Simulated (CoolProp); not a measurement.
A single-stage vapour-compression cycle with the fluid: evaporating at 253.15 K (dew point), condensing at 310.15 K (bubble point), superheat 10 K, subcooling 0 K, compressor efficiency 0.9, no pressure losses. The same conditions are run with several fluids, on thermodynamics alone (safety and materials aside).

Model: reference Helmholtz-energy equation of state of each fluid (R115: Lemmon 2016; R1123: Akasaka 2020; R124: de Vries 1995; carbonyl sulfide: Lemmon 2006; CH2F2 (R32): Tillner-Roth 1997; propane: Lemmon 2009), in CoolProp.

```json
[
 {"fluid": "R115", "cooling COP": "[?]", "pressure ratio": "5.50", "discharge temperature (K)": "314.3", "refrigerating effect (kJ/kg)": "64.5", "volumetric capacity (kJ/m³)": "1080"},
 {"fluid": "R1123", "cooling COP": "2.53", "pressure ratio": "4.91", "discharge temperature (K)": "338.6", "refrigerating effect (kJ/kg)": "[?]", "volumetric capacity (kJ/m³)": "2690"},
 {"fluid": "R124", "cooling COP": "3.04", "pressure ratio": "7.64", "discharge temperature (K)": "323.8", "refrigerating effect (kJ/kg)": "114", "volumetric capacity (kJ/m³)": "521"},
 {"fluid": "carbonyl sulfide", "cooling COP": "3.07", "pressure ratio": "5.00", "discharge temperature (K)": "377.2", "refrigerating effect (kJ/kg)": "[?]", "volumetric capacity (kJ/m³)": "2180"},
 {"fluid": "CH2F2 (R32)", "cooling COP": "2.89", "pressure ratio": "5.67", "discharge temperature (K)": "379.6", "refrigerating effect (kJ/kg)": "251", "volumetric capacity (kJ/m³)": "2640"},
 {"fluid": "propane", "cooling COP": "2.97", "pressure ratio": "5.22", "discharge temperature (K)": "332.1", "refrigerating effect (kJ/kg)": "270", "volumetric capacity (kJ/m³)": "1410"}
]
```

**Question.** Some entries are withheld; supply them.

**Answer.** 
- R115, cooling COP: 2.57
- R1123, refrigerating effect (kJ/kg): 112
- carbonyl sulfide, refrigerating effect (kJ/kg): 219
